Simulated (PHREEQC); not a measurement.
3 mol of Quartz (SiO2) reacts with 1 kg of water at 80 °C by the database's rate law, with 2.6 m² per mol, salt factor 1. Oxygen is held at 0.21 atm. No CO2 enters from the air. No other solid was allowed to form.

Base run: PHREEQC, ion-association model, phreeqc.dat. Each further column changes one thing. The table gives pH.

```csv
time (s),base,surface area ten times larger,temperature from 80 to 95 °C
625000,6.28,6.21,6.13
1250000,6.27,6.17,6.11
2500000,6.25,6.14,6.08
3120000,6.24,6.14,6.06
3750000,6.23,6.13,6.05
5000000,6.22,6.13,6.04
5620000,6.21,6.13,6.03
6880000,6.20,6.13,6.02
7500000,6.20,6.13,6.02
8120000,6.19,6.13,6.02
9380000,6.19,6.13,6.01
1.00e7,6.18,6.13,6.01
```

Away from 25 °C the constants follow the database's enthalpies or fits; those with neither stay at their 25 °C values.
